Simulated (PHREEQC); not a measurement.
Part of a PHREEQC output (ion-association model, phreeqc.dat) (species under 1e-09 mol/kgw left out):

```
Initial solution 1.

-----------------------------Solution composition------------------------------

	Elements           Molality       Moles

	Li                1.700e-02   1.700e-02
	Si                1.950e-04   1.950e-04

----------------------------Description of solution----------------------------

                                       pH  =  12.162      Charge balance
                                       pe  =   4.000
    Specific Conductance (µS/cm,  25°C)  = 3639
                        Density (g/cm³)  =   0.99755
                               Volume (L)  =   1.00288
                        Activity of water  =   0.999
                 Ionic strength (mol/kgw)  =   1.702e-02
                       Mass of water (kg)  =   1.000e+00
                 Total alkalinity (eq/kg)  =   1.700e-02
                       Temperature (°C)  =  25.00
                  Electrical balance (eq)  =  -1.388e-17
 Percent error, 100*(Cat-|An|)/(Cat+|An|)  =  -0.00
                               Iterations  =  10
                                  Total H  = 1.110298e+02
                                  Total O  = 5.552378e+01

----------------------------Distribution of species----------------------------

                                               Log       Log       Log    mole V
   Species          Molality    Activity  Molality  Activity     Gamma  cm³/mol

   OH-             1.678e-02   1.469e-02    -1.775    -1.833    -0.058     -4.00
   H2O             5.551e+01   9.994e-01     1.744    -0.000     0.000     18.07
Li            1.700e-02
   Li+             1.700e-02   1.505e-02    -1.770    -1.822    -0.053     -1.32
Si            1.950e-04
   H3SiO4-         1.701e-04   1.492e-04    -3.769    -3.826    -0.057     28.07
   H2SiO4-2        2.424e-05   1.474e-05    -4.615    -4.832    -0.216     (0)
   H4SiO4          6.942e-07   6.969e-07    -6.159    -6.157     0.002     52.08

------------------------------Saturation indices-------------------------------

  Phase               SI** log IAP   log K(298 K,   1 atm)

  Chalcedony       -2.60     -6.16   -3.55  SiO2
  H2(g)           -32.37    -35.47   -3.10  H2
  H2O(g)           -1.50     -0.00    1.50  H2O
  O2(g)           -18.54    -21.43   -2.89  O2
  Quartz           -2.18     -6.16   -3.98  SiO2
  SiO2(a)          -3.44     -6.16   -2.71  SiO2

**For a gas, SI = log10(fugacity). Fugacity = pressure * phi / 1 atm.
  For ideal gases, phi = 1.
```

Q: What share of the Si does its main species hold, and what mean charge does dissolved Si carry?

A: H3SiO4- holds 87 % of the Si; over all its species the charge per Si is -1.12.

Precipitation was switched off in this run. Rows of some solids may be left out of the saturation table. The pe isn't typed and stays at its default of 4, so the indices of metals, sulfur and redox gases mean little.
